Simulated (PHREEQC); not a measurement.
HNO3 is added in steps, without added water, to 1 kg of water holding 0.0019 mol/kgw HBr, 3.1e-05 mol/kgw FeCl3 and 0.028 mol/kgw MnSO4, at 25 °C. No oxygen is let in. No CO2 enters from the air. No solid was allowed to form.

Base run: PHREEQC, ion-association model, phreeqc.dat. Each further column changes one thing. The table gives HSO4- (mol/kgw).

```
HNO3 added (mol)      base  Debye-Hückel limiting law  database wateq4f.dat  all activity coefficients set to 1  metal-ligand complexes left out
----------------  --------  -------------------------  --------------------  ----------------------------------  -------------------------------
0                 0.000802                   0.000651              0.000804                            0.000912                         0.000964
0.00225            0.00171                    0.00138               0.00171                             0.00192                          0.00204
0.00375            0.00229                    0.00185               0.00229                             0.00256                          0.00274
0.006              0.00312                    0.00253               0.00312                             0.00346                          0.00374
0.00825            0.00391                    0.00317               0.00392                             0.00431                          0.00470
0.00975            0.00442                    0.00358               0.00443                             0.00484                          0.00531
0.012              0.00515                    0.00417               0.00516                             0.00559                          0.00619
0.01425            0.00584                    0.00473               0.00585                             0.00630                          0.00703
0.01575            0.00628                    0.00509               0.00630                             0.00675                          0.00757
0.018              0.00692                    0.00561               0.00694                             0.00738                          0.00833
```

In at least one series the solution becomes supersaturated in solids that the run did not let form, among them Goethite. phreeqc.dat and wateq4f.dat share most of their constants, so their agreement is no independent check.
